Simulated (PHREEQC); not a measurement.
Dissolve 0.0028 mol/kgw HF, 0.00036 mol/kgw (CH3)4NF and 4.2e-05 mol/kgw H3PO4 at 25 °C. Closed to the air; pH follows from the charge balance.

All values are PHREEQC results (ion-association model, phreeqc.dat), not measurements.

This is a speciation only: nothing precipitates in the calculation.

**Question.** Order these F species by the share of F that they hold, largest first: F-, HF2-, HF.

**Answer.** HF (58 %), F- (42 %), HF2- (0.58 %)

The pH is 3.02 and the ionic strength 0.00136 mol/kgw. (CH3)4N+ isn't in the database: it is added as a free cation with an ion size of 4 Å.
